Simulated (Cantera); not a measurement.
Feed: 1 mol CHF₃, 0.077 mol HCl, at 0.000190 bar.

Equilibrium computed with Cantera from the NASA thermochemical tables; the gas is ideal and each condensed phase is pure. Candidate condensed phases: C, C₆H₆, C₇H₈, C₈H₁₈; 118 gas species. Kinetics and transport are ignored. All values below are at 2102 °C.

Base state: F 0.587, HF 0.355, Cl 0.0254, CF₂ 0.0186, CF 0.0128, H 0.000940, C₃ 0.000337, C 0.000143 (mole fractions); condensed: C(graphite).

Problem. What changes in the equilibrium state with this change: HCl from 0.077 to 0.24 mol?

Solution. 
```tsv
species	before	after
F	0.587	0.512
HF	0.355	0.386
Cl	0.0254	0.0749
CF₂	0.0186	0.0142
CF	0.0128	0.0111
HCl	3.19e-5	0.000117
CF₃	1.47e-5	9.75e-6
H	0.000940	0.00117
C₂	3.03e-5	3.03e-5
C₃	0.000337	0.000337
C(graphite), mol	0.901	0.915
```
